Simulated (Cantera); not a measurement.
Charge: 1 mol Si, 0.03 mol CO2, 240 mol N2, held at 1950 °C and 57.0 Torr.

Equilibrium computed with Cantera from the NASA thermochemical tables; the gas is ideal and each condensed phase is pure. Candidate condensed phases: C, Si, SiC, SiO2, Si2N2O, Si3N4; 34 gas species. The tables' values for SiN are old estimates; treat these amounts as uncertain. The numbers say what is thermodynamically allowed, not how fast it happens.

Base state: N2 0.996, Si 0.00348, SiO 0.000167, SiN 0.000154, Si2N 9.63e-5, CO 8.23e-5, Si2C 4.02e-5, Si2 3.35e-5 (mole fractions); condensed: gas only.

What changes in the equilibrium state with this change: Si replaced by SiC?


```tsv
species	before	after
N2	0.996	0.999
Si	0.00348	0.000696
CO	8.23e-5	0.000246
C2N2	1.59e-8	1.20e-5
SiC2	4.85e-7	7.29e-5
C(graphite), mol	0	0.129
SiC(s), mol	0	0.783
```
